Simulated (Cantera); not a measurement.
# c-C₄F₈ + H₂ (fluorocarbon and chlorocarbon gases)

A closed system holds: 1 mol c-C₄F₈, 0.24 mol H₂, equilibrated at 2100 °C and 2.63 Torr.

Cantera equilibrium calculation (NASA polynomials, part measured and part estimated; ideal gas, pure solids and liquids). Candidate condensed phases: C, C₆H₆, C₇H₈, C₈H₁₈; 95 gas species. The feed counts by its element totals alone. Gases not in the tables: C₂F₆ and larger saturated fluorocarbons. The numbers say what is thermodynamically allowed, not how fast it happens.

```json
{
  "x(F)": "0.563",
  "x(CF₂)": "0.321",
  "x(HF)": "0.0827",
  "x(CF₄)": "0.0164",
  "x(CF)": "0.0122",
  "x(CF₃)": "0.00454",
  "x(C₂F₂)": "1.91e-5",
  "x(C₃)": "1.76e-5",
  "x(H)": "1.21e-5",
  "n(C(graphite))": "1.94 mol",
  "gas_amount": "5.800 mol"
}
```
